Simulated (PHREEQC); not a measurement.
## Alkaline etch or developer

Consider water at 15 °C with 1.3 mol NH3, 8.3e-05 mol Na2SiO3 and 0.00018 mol (CH3)4NCl per kg of water. Closed to the air; pH follows from the charge balance.

The numbers come from PHREEQC with the ion-association model, phreeqc.dat.

Give the saturation index SI = log(IAP/K) of SiO2(a) (SiO2), Quartz (SiO2), before anything precipitates. Which could form?

SiO2(a) -3.35; Quartz -2.01. All of them are undersaturated. (pH 12.02.)

(CH3)4N+ isn't in the database: it is added as a free cation with an ion size of 4 Å.
